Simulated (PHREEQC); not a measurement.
PHREEQC input (ion-association model, phreeqc.dat):

```
SOLUTION 1
  temp 90
  units mol/kgw
  pH 7 charge
  Cl 0.18
  S(6) 0.0057
  Zn 0.0057
  Cu(2) 0.079
END
```

Output:

```
Initial solution 1.

-----------------------------Solution composition------------------------------

	Elements           Molality       Moles

	Cl                1.800e-01   1.800e-01
	Cu(2)             7.900e-02   7.900e-02
	S(6)              5.700e-03   5.700e-03
	Zn                5.700e-03   5.700e-03

----------------------------Description of solution----------------------------

                                       pH  =   1.839      Charge balance
                                       pe  =   4.000
    Specific Conductance (µS/cm,  90°C)  = 42803
                        Density (g/cm³)  =   0.97591
                               Volume (L)  =   1.03733
                        Activity of water  =   0.996
                 Ionic strength (mol/kgw)  =   1.692e-01
                       Mass of water (kg)  =   1.000e+00
                 Total alkalinity (eq/kg)  =  -2.200e-02
                       Temperature (°C)  =  90.00
                  Electrical balance (eq)  =  -3.979e-14
 Percent error, 100*(Cat-|An|)/(Cat+|An|)  =  -0.00
                               Iterations  =  10
                                  Total H  = 1.110344e+02
                                  Total O  = 5.552902e+01

----------------------------Distribution of species----------------------------

                                               Log       Log       Log    mole V
   Species          Molality    Activity  Molality  Activity     Gamma  cm³/mol

   H+              1.850e-02   1.447e-02    -1.733    -1.839    -0.107      0.00
   OH-             3.930e-11   2.709e-11   -10.406   -10.567    -0.162     -4.34
   H2O             5.551e+01   9.960e-01     1.744    -0.002     0.000     18.66
Cl            1.800e-01
   Cl-             1.277e-01   8.899e-02    -0.894    -1.051    -0.157     17.48
   CuCl+           4.405e-02   3.088e-02    -1.356    -1.510    -0.154     -7.20
   ZnCl+           2.648e-03   1.856e-03    -2.577    -2.731    -0.154     18.23
   CuCl2           2.527e-03   2.628e-03    -2.597    -2.580     0.017     70.03
   ZnCl2           2.061e-04   2.143e-04    -3.686    -3.669     0.017     36.17
   ZnCl3-          4.205e-05   2.947e-05    -4.376    -4.531    -0.154     17.98
   ZnCl4-2         7.395e-06   2.007e-06    -5.131    -5.698    -0.566    150.06
   CuCl3-          3.047e-06   2.136e-06    -5.516    -5.670    -0.154     (0)
   CuCl4-2         1.208e-08   3.277e-09    -7.918    -8.484    -0.566     (0)
   ZnOHCl          1.436e-10   1.494e-10    -9.843    -9.826     0.017     (0)
Cu(2)         7.900e-02
   CuCl+           4.405e-02   3.088e-02    -1.356    -1.510    -0.154     -7.20
   Cu+2            3.154e-02   9.450e-03    -1.501    -2.025    -0.523    -27.44
   CuCl2           2.527e-03   2.628e-03    -2.597    -2.580     0.017     70.03
   CuSO4           8.821e-04   9.171e-04    -3.054    -3.038     0.017     17.28
   CuCl3-          3.047e-06   2.136e-06    -5.516    -5.670    -0.154     (0)
   Cu2(OH)2+2      1.355e-08   3.702e-09    -7.868    -8.432    -0.563     (0)
   CuCl4-2         1.208e-08   3.277e-09    -7.918    -8.484    -0.566     (0)
   CuOH+           9.278e-09   6.504e-09    -8.033    -8.187    -0.154     (0)
   Cu(OH)2         8.994e-13   9.351e-13   -12.046   -12.029     0.017     (0)
   Cu(OH)3-        5.363e-24   3.878e-24   -23.271   -23.411    -0.141     (0)
   Cu(OH)4-2       1.948e-34   5.324e-35   -33.710   -34.274    -0.563     (0)
H(0)          1.677e-15
   H2              8.383e-16   8.716e-16   -15.077   -15.060     0.017     28.57
O(0)          0.000e+00
   O2              0.000e+00   0.000e+00   -45.059   -45.042     0.017     33.54
S(6)          5.700e-03
   HSO4-           3.504e-03   2.533e-03    -2.455    -2.596    -0.141     41.70
   SO4-2           1.231e-03   3.288e-04    -2.910    -3.483    -0.573     16.73
   CuSO4           8.821e-04   9.171e-04    -3.054    -3.038     0.017     17.28
   ZnSO4           8.233e-05   8.561e-05    -4.084    -4.067     0.017     16.32
   Zn(SO4)2-2      5.551e-07   1.517e-07    -6.256    -6.819    -0.563     16.68
Zn            5.700e-03
   Zn+2            2.714e-03   7.365e-04    -2.566    -3.133    -0.566    -27.76
   ZnCl+           2.648e-03   1.856e-03    -2.577    -2.731    -0.154     18.23
   ZnCl2           2.061e-04   2.143e-04    -3.686    -3.669     0.017     36.17
   ZnSO4           8.233e-05   8.561e-05    -4.084    -4.067     0.017     16.32
   ZnCl3-          4.205e-05   2.947e-05    -4.376    -4.531    -0.154     17.98
   ZnCl4-2         7.395e-06   2.007e-06    -5.131    -5.698    -0.566    150.06
   Zn(SO4)2-2      5.551e-07   1.517e-07    -6.256    -6.819    -0.563     16.68
   ZnOH+           4.403e-09   3.183e-09    -8.356    -8.497    -0.141     (0)
   ZnOHCl          1.436e-10   1.494e-10    -9.843    -9.826     0.017     (0)
   Zn(OH)2         4.223e-17   4.391e-17   -16.374   -16.357     0.017     (0)
   Zn(OH)3-        1.322e-26   9.556e-27   -25.879   -26.020    -0.141     (0)
   Zn(OH)4-2       3.814e-37   1.042e-37   -36.419   -36.982    -0.563     (0)

------------------------------Saturation indices-------------------------------

  Phase               SI** log IAP   log K(363 K,   1 atm)

  H2(g)           -11.94    -15.06   -3.12  H2
  H2O(g)           -0.17     -0.00    0.16  H2O
  O2(g)           -41.93    -45.04   -3.11  O2
  Zn(OH)2(e)      -10.96      0.54   11.50  Zn(OH)2

**For a gas, SI = log10(fugacity). Fugacity = pressure * phi / 1 atm.
  For ideal gases, phi = 1.
```

This is a speciation only: nothing precipitates in the calculation. Away from 25 °C the constants follow the database's enthalpies or fits; those with neither stay at their 25 °C values. Rows of some solids may be left out of the saturation table. The pe isn't typed and stays at its default of 4, so the indices of metals, sulfur and redox gases mean little. The printed conductance leaves out ions that have no diffusion coefficient in the database. Solids whose constants lack an enthalpy keep their 25 °C log K in the table.
